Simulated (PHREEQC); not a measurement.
LiOH is added in steps, without added water, to 1 kg of water holding 0.0014 mol Pb(NO3)2, 0.0066 mol Na2HAsO4 and 3.4e-05 mol Cs2SO4, at 25 °C. Oxygen is held at 0.21 atm. CO2 from the air is kept out. Only these solids could form: Litharge, Anglesite, Larnakite, Pb3(AsO4)2, Mirabilite.

Base run: PHREEQC, ion-association model, wateq4f.dat. Each further column changes one thing. The table gives pH.

| LiOH added (mol) | base | Pb(NO3)2 replaced by KNO3 at the same molality | Na2HAsO4 from 0.0066 to 0.033 mol/kgw | Pb(NO3)2 from 0.0014 to 0.0021 mol/kgw | no solid may form |
|---|---|---|---|---|---|
| 0 | 7.69 | 9.09 | 8.34 | 7.42 | 7.67 |
| 0.0005375 | 8.10 | … | 8.63 | 7.69 | 7.83 |
| 0.001075 | 9.63 | 10.44 | 9.09 | 8.15 | 8.06 |
| 0.001344 | 10.06 | 10.54 | … | 8.80 | 8.25 |
| 0.001881 | 10.43 | 10.70 | 9.60 | 10.16 | 9.17 |
| 0.002419 | 10.64 | … | 9.78 | 10.49 | 9.99 |
| 0.002956 | 10.79 | … | 9.92 | 10.69 | 10.29 |
| 0.003225 | 10.84 | 10.97 | … | 10.76 | 10.38 |
| 0.003762 | 10.95 | 11.06 | 10.07 | … | 10.53 |
| 0.0043 | 11.03 | … | 10.14 | 10.98 | 10.63 |

Task: Fill in the missing entries.

Result: 
- 0.0005375, Pb(NO3)2 replaced by KNO3 at the same molality: 10.13
- 0.001344, Na2HAsO4 from 0.0066 to 0.033 mol/kgw: 9.31
- 0.002419, Pb(NO3)2 replaced by KNO3 at the same molality: 10.83
- 0.002956, Pb(NO3)2 replaced by KNO3 at the same molality: 10.93
- 0.003225, Na2HAsO4 from 0.0066 to 0.033 mol/kgw: 9.97
- 0.003762, Pb(NO3)2 from 0.0014 to 0.0021 mol/kgw: 10.88
- 0.0043, Pb(NO3)2 replaced by KNO3 at the same molality: 11.13

The database has no arsenate complexes of Pb.  In at least one series the solution becomes supersaturated in solids that the run did not let form, among them Litharge, Larnakite, Pb3(AsO4)2. Solids allowed in the column 'Pb(NO3)2 replaced by KNO3 at the same molality': Mirabilite.
